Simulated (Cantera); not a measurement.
A Cantera script and what it prints.

```python
import numpy as np
import cantera as ct

gas_names = """
    C CCL CCL2 CCL3 CCL4 CH CHCL CHCL3 CH2 CH2CL2 CH3 CH3CL CH4 C2 C2CL2 C2CL4 C2CL6 C2H C2HCL
    C2H2,acetylene C2H2,vinylidene C2H3,vinyl C2H4 C2H5 C2H6 C3 C3H3,propargyl C3H4,allene C3H4,propyne
    C3H4,cyclo- C3H5,allyl C3H6,propylene C3H6,cyclo- C3H7,n-propyl C3H7,i-propyl C3H8 C4 C4H2
    C4H4,1,3-cyclo- C4H6,butadiene C4H6,2-butyne C4H6,cyclo- C4H8,1-butene C4H8,cis2-buten
    C4H8,tr2-butene C4H8,isobutene C4H8,cyclo- C4H9,n-butyl C4H9,i-butyl C4H9,s-butyl C4H9,t-butyl
    C4H10,isobutane C4H10,n-butane C5 C5H6,1,3cyclo- C5H8,cyclo- C5H10,1-pentene C5H10,cyclo-
    C5H11,pentyl C5H11,t-pentyl C5H12,n-pentane C5H12,i-pentane CH3C(CH3)2CH3 C6H2 C6H5,phenyl C6H6
    C6H10,cyclo- C6H12,1-hexene C6H12,cyclo- C6H13,n-hexyl C7H7,benzyl C7H8 C7H14,1-heptene
    C7H15,n-heptyl C7H16,n-heptane C8H8,styrene C8H10,ethylbenz C8H16,1-octene C8H17,n-octyl
    C8H18,isooctane C8H18,n-octane C9H19,n-nonyl C10H8,naphthale C10H21,n-decyl C12H9,o-bipheny
    C12H10,bipheny CL CL2 H HCL H2 Si SiC SiC2 SiC4H12 SiCL SiCL2 SiCL3 SiCL4 SiH SiHCL3 SiH2 SiH2CL2
    SiH3 SiH3CL SiH4 Si2 Si2C Si3
""".split()
cond_names = """
    C(gr) C6H6(L) C7H8(L) C8H18(L),n-octa Si(cr) Si(L) SiC(b)
""".split()


def load(file, names, dense=False):
    # The tables refer to 1 bar. Condensed volumes are neglected.
    table = {s.name: s for s in ct.Species.list_from_file(file)}
    out = []
    for n in names:
        d = dict(table[n].input_data)
        d["thermo"] = dict(d["thermo"], **{"reference-pressure": 1e5})
        if dense:
            d["equation-of-state"] = {"model": "constant-volume", "density": "1e6 g/cm^3"}
        out.append(ct.Species.from_dict(d))
    return out


gas = ct.Solution(thermo="ideal-gas", species=load("nasa_gas.yaml", gas_names))
cond = {s.name: ct.Solution(thermo="fixed-stoichiometry", species=[s], name=s.name)
        for s in load("nasa_condensed.yaml", cond_names, dense=True)}
atoms = {
    '(CH3)2SiCl2': {'C': 2, 'H': 6, 'Si': 1, 'CL': 2},
    'C3H8': {'C': 3, 'H': 8},
    'H2': {'H': 2},
}
top_T = {'C(gr)': 4500, 'SiC(b)': 3050}  # K; cautious upper limits of use, not melting points


def equilibrate(T, P, feed):
    n = {}
    for name, mol in feed.items():
        for a, k in atoms[name].items():
            n[a] = n.get(a, 0.0) + k * mol
    gas.TPX = T, P, n
    mass = sum(n.values()) * gas.mean_molecular_weight
    gas.equilibrate("TP")
    valid = [c for c in cond.values() if c.min_temp <= T <= top_T.get(c.name, c.max_temp)]
    mix = ct.Mixture([(gas, mass / gas.mean_molecular_weight)] + [(c, 0.0) for c in valid])
    mix.T, mix.P = T, P
    mix.equilibrate("TP", solver="vcs", rtol=1e-11, max_steps=5000)
    return mix


results = []
feed = {'(CH3)2SiCl2': 1, 'C3H8': 0.25, 'H2': 76}  # mol
P = 19000  # Pa
for T in [2398, 2423, 2448, 2473, 2498, 2523, 2548]:
    mix = equilibrate(T, P, feed)
    results.append((T, P, feed, dict(zip(mix.species_names, mix.species_moles))))

top = {s: max(r[3][s] / sum(r[3][g] for g in gas_names) for r in results) for s in gas_names}
cols = sorted((s for s in top if top[s] > 0.001), key=lambda s: -top[s])[:8]
seen = [c for c in cond_names if any(r[3].get(c, 0) > 1e-12 for r in results)]
print("log10 of partial pressures in bar; condensed amounts in mol")
print(f"{'T/K':>10s}" + "".join(f"{s[:9]:>10s}" for s in cols + seen))
for T, P, feed, n in results:
    ng = sum(n[g] for g in gas_names)
    print(f"{T:10.4g}" + "".join(f"{np.log10(max(n[s] / ng * P / 1e5, 1e-99)):10.3f}" for s in cols)
          + "".join(f"{n.get(c, 0):10.4g}" for c in seen))
```

Result:

```
log10 of partial pressures in bar; condensed amounts in mol
       T/K        H2         H       HCL C2H2,acet        Si      SiC2        CL     C(gr)    SiC(b)
      2398    -0.752    -2.179    -2.358    -2.913    -3.398    -4.118    -3.931    0.8906    0.6957
      2423    -0.755    -2.129    -2.361    -2.866    -3.283    -3.969    -3.883     0.822    0.6026
      2448    -0.758    -2.080    -2.365    -2.821    -3.171    -3.824    -3.836    0.7564    0.4816
      2473    -0.761    -2.032    -2.370    -2.777    -3.061    -3.681    -3.790    0.6966    0.3247
      2498    -0.766    -1.986    -2.375    -2.735    -2.953    -3.541    -3.746     0.646    0.1217
      2523    -0.769    -1.941    -2.379    -2.694    -2.895    -3.453    -3.702    0.5249         0
      2548    -0.773    -1.896    -2.381    -2.653    -2.888    -3.415    -3.657    0.3131         0
```

Method: chemical equilibrium by Gibbs-energy minimisation in Cantera with the NASA 1993 tables (ideal gas, pure condensed phases). The feed counts by its element totals alone. The tables' values for SiCl are old estimates; treat these amounts as uncertain. Gases not in the tables: Si2H6 and higher silanes.
